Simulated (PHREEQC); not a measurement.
Part of a PHREEQC output (ion-association model, phreeqc.dat) (species under 1e-09 mol/kgw left out):

```
Initial solution 1.

-----------------------------Solution composition------------------------------

	Elements           Molality       Moles

	F                 7.500e-03   7.500e-03
	K                 8.000e-04   8.000e-04
	P                 1.420e-05   1.420e-05

----------------------------Description of solution----------------------------

                                       pH  =   2.915      Charge balance
                                       pe  =   4.000
    Specific Conductance (µS/cm,  48°C)  = 936
                        Density (g/cm³)  =   0.98902
                               Volume (L)  =   1.01128
                        Activity of water  =   1.000
                 Ionic strength (mol/kgw)  =   2.079e-03
                       Mass of water (kg)  =   1.000e+00
                 Total alkalinity (eq/kg)  =  -6.714e-03
                       Temperature (°C)  =  48.00
                  Electrical balance (eq)  =   2.888e-15
 Percent error, 100*(Cat-|An|)/(Cat+|An|)  =   0.00
                               Iterations  =   8
                                  Total H  = 1.110192e+02
                                  Total O  = 5.550627e+01

----------------------------Distribution of species----------------------------

                                               Log       Log       Log    mole V
   Species          Molality    Activity  Molality  Activity     Gamma  cm³/mol

   H+              1.279e-03   1.217e-03    -2.893    -2.915    -0.021      0.00
   H2O             5.551e+01   9.998e-01     1.744    -0.000     0.000     18.22
F             7.500e-03
   HF              5.386e-03   5.389e-03    -2.269    -2.269     0.000     13.28
   F-              2.020e-03   1.916e-03    -2.695    -2.718    -0.023     -1.45
   HF2-            4.696e-05   4.455e-05    -4.328    -4.351    -0.023     22.62
K             8.000e-04
   K+              8.000e-04   7.587e-04    -3.097    -3.120    -0.023      9.56
P             1.420e-05
   H2PO4-          1.164e-05   1.106e-05    -4.934    -4.956    -0.022     32.60
   H3PO4           2.555e-06   2.556e-06    -5.593    -5.592     0.000     48.34

------------------------------Saturation indices-------------------------------

  Phase               SI** log IAP   log K(321 K,   1 atm)

  H2(g)           -13.94    -17.07   -3.14  H2
  H2O(g)           -0.96     -0.00    0.96  H2O
  O2(g)           -48.32    -51.35   -3.02  O2

**For a gas, SI = log10(fugacity). Fugacity = pressure * phi / 1 atm.
  For ideal gases, phi = 1.
```

Question: What share of the F does its main species hold, and what mean charge does dissolved F carry?

Answer: HF holds 72 % of the F; over all its species the charge per F is -0.28.

Precipitation was switched off in this run. At this temperature some constants are extrapolated from 25 °C, and those without enthalpy data are left unchanged. Rows of some solids may be left out of the saturation table. The pe isn't typed and stays at its default of 4, so the indices of metals, sulfur and redox gases mean little. Solids whose constants lack an enthalpy keep their 25 °C log K in the table.
